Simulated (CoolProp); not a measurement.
The fluid at 293.15 K and 0.0881 MPa (gas) is heated at constant pressure to 326.2 K. The same conditions are run with several fluids, on thermodynamics alone (safety and materials aside).

The numbers come from the reference Helmholtz-energy equation of state of each fluid (R1233zd(E): Akasaka 2022; carbonyl sulfide: Lemmon 2006; R407C: Lemmon 2003; sulfur hexafluoride: Guder 2009; R1234ze(E): Thol 2016) in CoolProp. Blends and air are pseudo-pure fits.

**Question.** Rank R1233zd(E), carbonyl sulfide, R407C, sulfur hexafluoride, R1234ze(E) by heat (kJ/kg), highest first.

**Answer.** R1234ze(E) (29.8), R407C (28.1), R1233zd(E) (26.9), carbonyl sulfide (23.4), sulfur hexafluoride (22.7)

| fluid | final density (kg/m³) |
|---|---|
| R1233zd(E) | 4.34 |
| carbonyl sulfide | 1.97 |
| R407C | 2.83 |
| sulfur hexafluoride | 4.78 |
| R1234ze(E) | 3.76 |
